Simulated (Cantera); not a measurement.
Source: NASA polynomial tables (part measured, part estimated), evaluated in Cantera. Values are per mole of reaction as written; species without (g) are pure solids or liquids, kept so even where they would boil at 1 bar.

4 HgO + N₂(g) ⇌ 4 Hg + 2 NO₂(g), with ΔH° = 431.5 kJ and ΔS° = 311.6 J/K at 300 K.

How far is the shortcut ΔG° ≈ ΔH°(300 K) − T·ΔS°(300 K) from the full temperature-dependent value at 448, 498, 548, 598, 648, 698, 748, 798 K?


```csv
T (K),shortcut (kJ),full (kJ),difference (kJ),difference in log10 K
448,291.9,292.7,-0.8,0.09
498,276.3,277.8,-1.5,0.15
548,260.7,263.1,-2.3,0.22
598,245.2,248.5,-3.4,0.30
648,229.6,234.2,-4.6,0.37
698,214.0,220.1,-6.1,0.45
748,198.4,206.1,-7.7,0.54
798,182.8,192.3,-9.4,0.62
```
The shortcut ignores the heat-capacity change of the reaction.
